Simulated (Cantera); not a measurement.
Standard-state values (1 bar) from the NASA 1993 polynomials, evaluated with Cantera. Values are per mole of reaction as written; species without (g) are pure solids or liquids, kept so even where they would boil at 1 bar.

3 NH₄Cl + 4 B = BCl₃(g) + 12 H(g) + 3 BN, with ΔH° = 2404.1 kJ and ΔS° = 1403.3 J/K at 300 K.

Q: How far is the shortcut ΔG° ≈ ΔH°(300 K) − T·ΔS°(300 K) from the full temperature-dependent value at 450, 475, 500, 525, 550, 575, 600, 625, 650 K?

A: 
```tsv
T (K)	shortcut (kJ)	full (kJ)	difference (kJ)	difference in log10 K
450	1772.6	1771.1	1.5	-0.18
475	1737.5	1736.0	1.5	-0.16
500	1702.4	1701.1	1.3	-0.14
525	1667.3	1666.1	1.3	-0.13
550	1632.2	1631.0	1.3	-0.12
575	1597.2	1595.8	1.3	-0.12
600	1562.1	1560.6	1.5	-0.13
625	1527.0	1525.4	1.6	-0.14
650	1491.9	1490.1	1.8	-0.15
```
The shortcut ignores the heat-capacity change of the reaction.
